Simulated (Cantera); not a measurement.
Standard-state values (1 bar) from the NASA 1993 polynomials, evaluated with Cantera. Values are per mole of reaction as written; species without (g) are pure solids or liquids, kept so even where they would boil at 1 bar. VN, VO: taken at fixed stoichiometry.

2 VO + 4 NO(g) = V2O4 + 2 N2O(g), with ΔH° = -765.5 kJ and ΔS° = -377.7 J/K at 300 K.

### Question
How far is the shortcut ΔG° ≈ ΔH°(300 K) − T·ΔS°(300 K) from the full temperature-dependent value at 1075, 1150, 1225, 1300, 1375, 1450, 1525, 1600 K?

### Answer
```csv
T (K),shortcut (kJ),full (kJ),difference (kJ),difference in log10 K
1075,-359.5,-381.6,22.0,-1.07
1150,-331.2,-356.0,24.8,-1.13
1225,-302.9,-330.5,27.6,-1.18
1300,-274.5,-305.1,30.5,-1.23
1375,-246.2,-279.7,33.4,-1.27
1450,-217.9,-254.3,36.4,-1.31
1525,-189.6,-229.0,39.4,-1.35
1600,-161.2,-203.7,42.5,-1.39
```
The shortcut ignores the heat-capacity change of the reaction.
